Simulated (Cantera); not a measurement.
## Reactions in the system N-O-V

Cantera with NASA thermochemical tables; ideal gases at 1 bar, condensed phases pure. Values are per mole of reaction as written; species without (g) are pure solids or liquids, kept so even where they would boil at 1 bar. VN, VO: taken at fixed stoichiometry.

N(g) + VO ⇌ O(g) + VN

```csv
T (K),ΔH° (kJ),ΔS° (J/K),ΔG° (kJ),log10 K
1148,-13.8,-1.8,-11.8,0.54
1173,-14.0,-1.9,-11.8,0.53
1198,-14.2,-2.1,-11.7,0.51
1223,-14.4,-2.2,-11.7,0.50
1248,-14.6,-2.4,-11.6,0.49
1273,-14.8,-2.5,-11.6,0.47
```

6 VN + 7 O₃(g) ⇌ 3 V₂O₃ + 6 NO₂(g)

```json
[
 {"T (K)": "1148", "ΔH° (kJ)": "-3122.7", "ΔS° (J/K)": "-130.3", "ΔG° (kJ)": "-2973.1", "log10 K": "135.28"},
 {"T (K)": "1173", "ΔH° (kJ)": "-3121.9", "ΔS° (J/K)": "-129.7", "ΔG° (kJ)": "-2969.8", "log10 K": "132.25"},
 {"T (K)": "1198", "ΔH° (kJ)": "-3121.1", "ΔS° (J/K)": "-129.0", "ΔG° (kJ)": "-2966.6", "log10 K": "129.35"},
 {"T (K)": "1223", "ΔH° (kJ)": "-3120.3", "ΔS° (J/K)": "-128.3", "ΔG° (kJ)": "-2963.4", "log10 K": "126.56"},
 {"T (K)": "1248", "ΔH° (kJ)": "-3119.5", "ΔS° (J/K)": "-127.7", "ΔG° (kJ)": "-2960.2", "log10 K": "123.90"},
 {"T (K)": "1273", "ΔH° (kJ)": "-3118.7", "ΔS° (J/K)": "-127.0", "ΔG° (kJ)": "-2957.0", "log10 K": "121.33"}
]
```

VO₂(g) + N(g) ⇌ V + NO₂(g)

| T (K) | ΔH° (kJ) | ΔS° (J/K) | ΔG° (kJ) | log10 K |
|---|---|---|---|---|
| 1148 | -203.6 | -147.5 | -34.2 | 1.56 |
| 1173 | -203.3 | -147.3 | -30.5 | 1.36 |
| 1198 | -203.1 | -147.1 | -26.9 | 1.17 |
| 1223 | -202.9 | -146.9 | -23.2 | 0.99 |
| 1248 | -202.6 | -146.7 | -19.5 | 0.82 |
| 1273 | -202.4 | -146.5 | -15.8 | 0.65 |
